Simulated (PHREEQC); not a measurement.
0.049 mol of Pyrite (FeS2) reacts with 1 kg of water holding 0.0006 mol NaHCO3 at 25 °C by the database's rate law, with log area 1.9 (m² per mol), exponents 0.67, 0.5 (O2) and -0.11 (H+). Oxygen alone is held at its pressure in air (log pO2 = -0.68). The system is closed to CO2. Solids allowed: Fe(OH)3(a). Others were left out.

The numbers come from PHREEQC with the ion-association model, phreeqc.dat.

Q: Predict pH, dissolved Fe (mol/kgw), dissolved S (mol/kgw), Fe(OH)3(a) (mol) at time (s) = 7000, 11100, 111000.

A: 
```tsv
time (s)	pH	dissolved Fe (mol/kgw)	dissolved S (mol/kgw)	Fe(OH)3(a) (mol)
7000	7.16	3.34e-8	3.88e-5	1.94e-5
11100	6.95	4.08e-8	5.88e-5	2.94e-5
111000	3.90	3.15e-5	0.000387	0.000162
```

Complexes and solids missing from the database can't appear.
